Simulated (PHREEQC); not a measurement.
0.21 g of hydrous ferric oxide (600 m²/g; 0.2 weak and 0.005 strong sites per Fe, Dzombak-Morel constants, diffuse double layer) in 1 kg of water with 0.3 mol/kgw of an inert sodium salt and 0.75 mmol/kgw ZnCl2 and 0.14 mmol/kgw SrCl2, at 25 °C; the pH is set by adding NaOH or the inert anion's acid. Oxygen is held at 0.21 atm. CO2 from the air is kept out. Precipitation was switched off in this run.

Base run: PHREEQC, ion-association model, wateq4f.dat. Each further column changes one thing. The table gives Zn sorbed (%).

```csv
pH,base,no electrostatic term (-no_edl),background salt from 0.3 to 0.03 mol/kgw,oxide from 0.21 to 1.1 g/kgw,0.00017 mol/kgw CdCl2 added
4,0.0,0.0,0.0,0.1,0.0
4.75,0.4,0.4,0.4,1.8,0.4
5.5,1.7,2.1,1.8,8.9,1.7
6.25,7.7,…,…,32.9,7.6
7,26.4,…,22.9,…,25.8
7.75,39.0,62.6,33.5,…,…
8.5,42.4,64.0,35.9,99.8,…
9.25,38.4,62.9,34.0,99.9,30.7
10,33.2,47.0,32.0,99.5,16.0
```

Problem. Some entries are withheld; supply them.

Solution. 
- 6.25, no electrostatic term (-no_edl): 15.3
- 6.25, background salt from 0.3 to 0.03 mol/kgw: 7.5
- 7, no electrostatic term (-no_edl): 51.0
- 7, oxide from 0.21 to 1.1 g/kgw: 81.2
- 7.75, oxide from 0.21 to 1.1 g/kgw: 97.8
- 7.75, 0.00017 mol/kgw CdCl2 added: 37.7
- 8.5, 0.00017 mol/kgw CdCl2 added: 40.3

In at least one series the solution becomes supersaturated in solids that the run did not let form, among them Zn(OH)2-e, Zn5(OH)8Cl2.
